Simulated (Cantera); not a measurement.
Cantera with NASA thermochemical tables; ideal gases at 1 bar, condensed phases pure. Values are per mole of reaction as written; species without (g) are pure solids or liquids, kept so even where they would boil at 1 bar.

O(g) + 2 LiOH = Li2O + H2O2(g)

| T (K) | ΔH° (kJ) | ΔS° (J/K) | ΔG° (kJ) | log10 K | condensed phases |
|---|---|---|---|---|---|
| 300 | -14.3 | 25.4 | -22.0 | 3.82 | LiOH(s), Li2O(s) |
| 723 | ? | ? | ? | ? | LiOH(s), Li2O(s) |
| 823 | ? | ? | ? | ? | LiOH(l), Li2O(s) |
| 923 | -78.8 | -68.4 | -15.6 | 0.88 | LiOH(l), Li2O(s) |
| 1023 | -83.2 | -73.4 | -8.1 | 0.41 | LiOH(l), Li2O(s) |
| 1123 | -87.5 | -77.4 | -0.5 | 0.03 | LiOH(l), Li2O(s) |
| 1223 | -91.4 | -80.8 | 7.4 | -0.31 | LiOH(l), Li2O(s) |
| 1323 | -95.0 | -83.6 | 15.6 | -0.62 | LiOH(l), Li2O(s) |
| 1423 | -98.3 | -86.0 | 24.1 | -0.88 | LiOH(l), Li2O(s) |
| 1523 | ? | ? | ? | ? | LiOH(l), Li2O(s) |

Problem. Some entries are withheld; supply them.

Solution. 
- 723, ΔH° (kJ): -26.6
- 723, ΔS° (J/K): 0.4
- 723, ΔG° (kJ): -26.8
- 723, log10 K: 1.94
- 823, ΔH° (kJ): -73.5
- 823, ΔS° (J/K): -62.4
- 823, ΔG° (kJ): -22.2
- 823, log10 K: 1.41
- 1523, ΔH° (kJ): -101.3
- 1523, ΔS° (J/K): -88.0
- 1523, ΔG° (kJ): 32.8
- 1523, log10 K: -1.12
